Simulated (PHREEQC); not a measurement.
Part of a PHREEQC output (ion-association model, wateq4f.dat) (species under 1e-09 mol/kgw left out):

```
Initial solution 1.

-----------------------------Solution composition------------------------------

	Elements           Molality       Moles

	Ag                2.100e-01   2.100e-01
	Cu(2)             7.500e-05   7.500e-05
	N(5)              2.722e-01   2.722e-01

----------------------------Description of solution----------------------------

                                       pH  =   1.311      Charge balance
                                       pe  =   4.000
                        Activity of water  =   0.991
                 Ionic strength (mol/kgw)  =   2.599e-01
                       Mass of water (kg)  =   1.000e+00
                 Total alkalinity (eq/kg)  =  -6.200e-02
                       Temperature (°C)  =  25.00
                  Electrical balance (eq)  =   4.111e-17
 Percent error, 100*(Cat-|An|)/(Cat+|An|)  =   0.00
                               Iterations  =  10
                                  Total H  = 1.110744e+02
                                  Total O  = 5.632267e+01

----------------------------Distribution of species----------------------------

                                               Log       Log       Log    mole V
   Species          Molality    Activity  Molality  Activity     Gamma  cm³/mol

   H+              6.200e-02   4.883e-02    -1.208    -1.311    -0.104      0.00
   H2O             5.551e+01   9.910e-01     1.744    -0.004     0.000     18.07
Ag            2.100e-01
   Ag+             1.977e-01   1.457e-01    -0.704    -0.836    -0.132     (0)
   AgNO3           1.228e-02   1.304e-02    -1.911    -1.885     0.026     (0)
Cu(2)         7.500e-05
   Cu+2            7.500e-05   2.271e-05    -4.125    -4.644    -0.519     (0)
N(5)          2.722e-01
   NO3-            2.599e-01   1.745e-01    -0.585    -0.758    -0.173     (0)
   AgNO3           1.228e-02   1.304e-02    -1.911    -1.885     0.026     (0)

------------------------------Saturation indices-------------------------------

  Phase               SI** log IAP   log K(298 K,   1 atm)

  Ag2O            -11.63      0.95   12.58  Ag2O
  AgMetal           8.67     -4.84  -13.51  Ag
  Cu(OH)2         -10.67     -2.03    8.64  Cu(OH)2
  Cu2(OH)3NO3     -15.36     -6.12    9.24  Cu2(OH)3NO3
  H2(g)           -10.62    -13.77   -3.15  H2
  H2O(g)           -1.51     -0.00    1.51  H2O
  O2(g)           -61.95    -64.84   -2.89  O2
  Tenorite         -9.65     -2.03    7.62  CuO

**For a gas, SI = log10(fugacity). Fugacity = pressure * phi / 1 atm.
  For ideal gases, phi = 1.
```

Question: What share of the Ag does its main species hold, and what mean charge does dissolved Ag carry?

Answer: Ag+ holds 94 % of the Ag; over all its species the charge per Ag is 0.94.

Precipitation was switched off in this run. Rows of some solids may be left out of the saturation table. The pe isn't typed and stays at its default of 4, so the indices of metals, sulfur and redox gases mean little.
